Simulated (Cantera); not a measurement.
Standard-state values (1 bar) from the NASA 1993 polynomials, evaluated with Cantera. Values are per mole of reaction as written; species without (g) are pure solids or liquids, kept so even where they would boil at 1 bar. VN, VO: taken at fixed stoichiometry.

N2(g) + 4 VO = V2O4 + 2 VN

| T (K) | ΔH° (kJ) | ΔS° (J/K) | ΔG° (kJ) | log10 K |
|---|---|---|---|---|
| 300 | ___ | ___ | ___ | ___ |
| 1450 | ___ | ___ | ___ | ___ |
| 1500 | ___ | ___ | ___ | ___ |
| 1550 | -135.0 | -154.1 | 103.9 | -3.50 |
| 1600 | -136.0 | -154.8 | 111.6 | -3.64 |
| 1650 | ___ | ___ | ___ | ___ |

Some entries are withheld; supply them.


- 300, ΔH° (kJ): -134.4
- 300, ΔS° (J/K): -169.9
- 300, ΔG° (kJ): -83.4
- 300, log10 K: 14.53
- 1450, ΔH° (kJ): -133.1
- 1450, ΔS° (J/K): -152.9
- 1450, ΔG° (kJ): 88.5
- 1450, log10 K: -3.19
- 1500, ΔH° (kJ): -134.0
- 1500, ΔS° (J/K): -153.5
- 1500, ΔG° (kJ): 96.2
- 1500, log10 K: -3.35
- 1650, ΔH° (kJ): -137.1
- 1650, ΔS° (J/K): -155.4
- 1650, ΔG° (kJ): 119.4
- 1650, log10 K: -3.78
